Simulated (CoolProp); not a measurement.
CF3OCH3 (HFE-143m) along the isotherm 361.9 K: fugacity coefficient from the reference equation and from simpler models built on Tc = 377.9 K, pc = 36.45 bar, ω = 0.289; each cubic takes its own stable root.

Computed with CoolProp (reference Helmholtz-energy equation of state, Akasaka 2012).

```tsv
p (bar)	phase	reference
6	gas	0.9297
12	gas	0.8612
18	gas	0.7936
24	gas	0.7257
30	liquid	0.6245
36	liquid	0.5333
42	liquid	0.4681
48	liquid	0.4193
54	liquid	0.3813
60	liquid	0.3511
66	liquid	0.3264
72	liquid	0.3059
```

Question: How far does each simpler model (van der Waals, Redlich-Kwong, Soave-Redlich-Kwong, Peng-Robinson) lie from the reference over these 12 states: mean and median of the absolute difference, and the worst?

Answer: 
- van der Waals: mean 17.1 %, median 19.8 %, worst +29.7 % at 361.9 K and 72 bar
- Redlich-Kwong: mean 7.9 %, median 9.3 %, worst +13.2 % at 361.9 K and 72 bar
- Soave-Redlich-Kwong: mean 5.0 %, median 5.4 %, worst +8.8 % at 361.9 K and 72 bar
- Peng-Robinson: mean 1.4 %, median 1.5 %, worst +3.0 % at 361.9 K and 72 bar

At some of these states van der Waals gives the other phase, because its saturation line lies elsewhere.
